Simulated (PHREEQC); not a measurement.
Part of a PHREEQC output (ion-association model, wateq4f.dat) (species under 1e-09 mol/kgw left out):

```
Initial solution 1.

-----------------------------Solution composition------------------------------

	Elements           Molality       Moles

	C(4)              2.800e-02   2.800e-02
	Cl                3.700e-03   3.700e-03
	K                 3.700e-03   3.700e-03
	Na                6.200e-02   6.200e-02
	S(6)              1.700e-02   1.700e-02

----------------------------Description of solution----------------------------

                                       pH  =   8.119      Charge balance
                                       pe  =   4.000
                        Activity of water  =   0.998
                 Ionic strength (mol/kgw)  =   7.853e-02
                       Mass of water (kg)  =   1.000e+00
                 Total alkalinity (eq/kg)  =   2.800e-02
                       Total CO2 (mol/kg)  =   2.800e-02
                       Temperature (°C)  =  20.00
                  Electrical balance (eq)  =  -3.334e-11
 Percent error, 100*(Cat-|An|)/(Cat+|An|)  =  -0.00
                               Iterations  =   6
                                  Total H  = 1.110397e+02
                                  Total O  = 5.565783e+01

----------------------------Distribution of species----------------------------

                                               Log       Log       Log    mole V
   Species          Molality    Activity  Molality  Activity     Gamma  cm³/mol

   OH-             1.141e-06   8.911e-07    -5.943    -6.050    -0.107     (0)
   H+              9.092e-09   7.605e-09    -8.041    -8.119    -0.078      0.00
   H2O             5.551e+01   9.981e-01     1.744    -0.001     0.000     18.05
C(4)          2.800e-02
   HCO3-           2.666e-02   2.144e-02    -1.574    -1.669    -0.095     (0)
   NaHCO3          5.632e-04   5.735e-04    -3.249    -3.241     0.008     (0)
   CO2             3.865e-04   3.935e-04    -3.413    -3.405     0.008     (0)
   CO3-2           2.841e-04   1.187e-04    -3.546    -3.925    -0.379     (0)
   NaCO3-          1.012e-04   8.137e-05    -3.995    -4.090    -0.095     (0)
Cl            3.700e-03
   Cl-             3.700e-03   2.898e-03    -2.432    -2.538    -0.106     (0)
K             3.700e-03
   K+              3.563e-03   2.791e-03    -2.448    -2.554    -0.106     (0)
   KSO4-           1.368e-04   1.100e-04    -3.864    -3.959    -0.095     (0)
Na            6.200e-02
   Na+             5.958e-02   4.757e-02    -1.225    -1.323    -0.098     (0)
   NaSO4-          1.760e-03   1.415e-03    -2.755    -2.849    -0.095     (0)
   NaHCO3          5.632e-04   5.735e-04    -3.249    -3.241     0.008     (0)
   NaCO3-          1.012e-04   8.137e-05    -3.995    -4.090    -0.095     (0)
S(6)          1.700e-02
   SO4-2           1.510e-02   6.129e-03    -1.821    -2.213    -0.392     (0)
   NaSO4-          1.760e-03   1.415e-03    -2.755    -2.849    -0.095     (0)
   KSO4-           1.368e-04   1.100e-04    -3.864    -3.959    -0.095     (0)
   HSO4-           5.130e-09   4.073e-09    -8.290    -8.390    -0.100     (0)

------------------------------Saturation indices-------------------------------

  Phase               SI** log IAP   log K(293 K,   1 atm)

  CO2(g)           -2.00     -3.41   -1.41  CO2
  H2(g)           -24.24    -27.37   -3.13  H2
  H2O(g)           -1.64     -0.00    1.64  H2O
  Halite           -5.43     -3.86    1.57  NaCl
  Mirabilite       -3.51     -4.87   -1.35  Na2SO4:10H2O
  Nahcolite        -2.40     -2.99   -0.59  NaHCO3
  Natron           -5.07     -6.58   -1.51  Na2CO3:10H2O
  O2(g)           -36.44    -39.29   -2.85  O2
  Thenardite       -4.69     -4.86   -0.17  Na2SO4
  Thermonatrite    -6.73     -6.57    0.16  Na2CO3:H2O
  Trona            -8.99     -9.56   -0.57  NaHCO3:Na2CO3:2H2O

**For a gas, SI = log10(fugacity). Fugacity = pressure * phi / 1 atm.
  For ideal gases, phi = 1.
```

Q: What share of the S does its main species hold, and what mean charge does dissolved S carry?

A: SO4-2 holds 89 % of the S; over all its species the charge per S is -1.89.

Precipitation was switched off in this run. Rows of some solids may be left out of the saturation table. The pe isn't typed and stays at its default of 4, so the indices of metals, sulfur and redox gases mean little.
